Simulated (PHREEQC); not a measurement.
## Acid mine or pickling water (model solution)

Synthetic water in mg/L, 20 °C, pH 2.04, pe 9.7:

```tsv
constituent	mg/L
Na	675
K	2.4
Ca	288
Mg	118
Cl	705
S(6) as SO4	5250
Al	232
F	3.6
Cd	8.94
Cu(2)	15
```

Valence states are taken as typed.

Equilibrium calculation in PHREEQC: ion-association model, phreeqc.dat.

### Question
Give the saturation index SI = log(IAP/K) of Halite (NaCl), Gypsum (CaSO4:2H2O), before anything precipitates. Which could form?

### Answer
Halite -5.04; Gypsum -0.20. All of them are undersaturated. (pH 2.04.)

Fluoro complexes past AlF4- and FeF3 are missing from the database.
